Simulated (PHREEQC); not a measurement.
Consider water at 20 °C with 60 mmol/kgw FeCl3 and 96 mmol/kgw Na2SO4. Closed to the air; pH follows from the charge balance.

All values are PHREEQC results (ion-association model, phreeqc.dat), not measurements.

Task: Give the saturation index SI = log(IAP/K) of Goethite (FeOOH), Fe(OH)3(a) (Fe(OH)3), Hematite (Fe2O3), before anything precipitates. Which could form?

Result: Goethite +4.99; Fe(OH)3(a) -0.72; Hematite +11.97. Supersaturated: Goethite, Hematite. (pH 2.55.)
